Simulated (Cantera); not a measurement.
Cantera with NASA thermochemical tables; ideal gases at 1 bar, condensed phases pure. Values are per mole of reaction as written; species without (g) are pure solids or liquids, kept so even where they would boil at 1 bar.

a) 0.6667 Cr + O2(g) = 0.6667 CrO3(g)
b) 2 Si + O2(g) = 2 SiO(g)
c) 2 Hg + O2(g) = 2 HgO
d) 1.333 Fe + O2(g) = 0.6667 Fe2O3

Question: Order these by ΔG° at 698 K, most negative first.

Answer: d (-425 kJ), b (-324 kJ), a (-164 kJ), c (-33 kJ)
